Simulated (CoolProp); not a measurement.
A single-stage vapour-compression cycle with the fluid: evaporating at 290.15 K (dew point), condensing at 334.15 K (bubble point), superheat 0 K, subcooling 5 K, compressor efficiency 0.7, no pressure losses. The same conditions are run with several fluids, on thermodynamics alone (safety and materials aside).

Model: reference Helmholtz-energy equation of state of each fluid (isopentane: Lemmon 2006; CH2F2 (R32): Tillner-Roth 1997; hydrogen sulfide: Lemmon 2006; CF3OCH3 (HFE-143m): Akasaka 2012; propylene: Lemmon 2013; isobutene: Lemmon 2005), in CoolProp.

```json
[
 {"fluid": "isopentane", "cooling COP": "3.93", "pressure ratio": "4.09", "discharge temperature (K)": "334.2", "refrigerating effect (kJ/kg)": "260", "volumetric capacity (kJ/m³)": "552"},
 {"fluid": "CH2F2 (R32)", "cooling COP": "3.39", "pressure ratio": "2.97", "discharge temperature (K)": "376.2", "refrigerating effect (kJ/kg)": "206", "volumetric capacity (kJ/m³)": "7710"},
 {"fluid": "hydrogen sulfide", "cooling COP": "3.61", "pressure ratio": "2.69", "discharge temperature (K)": "395.6", "refrigerating effect (kJ/kg)": "341", "volumetric capacity (kJ/m³)": "9420"},
 {"fluid": "CF3OCH3 (HFE-143m)", "cooling COP": "3.61", "pressure ratio": "3.24", "discharge temperature (K)": "342.4", "refrigerating effect (kJ/kg)": "125", "volumetric capacity (kJ/m³)": "2700"},
 {"fluid": "propylene", "cooling COP": "3.48", "pressure ratio": "2.74", "discharge temperature (K)": "351.7", "refrigerating effect (kJ/kg)": "240", "volumetric capacity (kJ/m³)": "4750"},
 {"fluid": "isobutene", "cooling COP": "3.88", "pressure ratio": "3.37", "discharge temperature (K)": "341.7", "refrigerating effect (kJ/kg)": "272", "volumetric capacity (kJ/m³)": "1620"}
]
```

The compression ends wet for: isopentane.
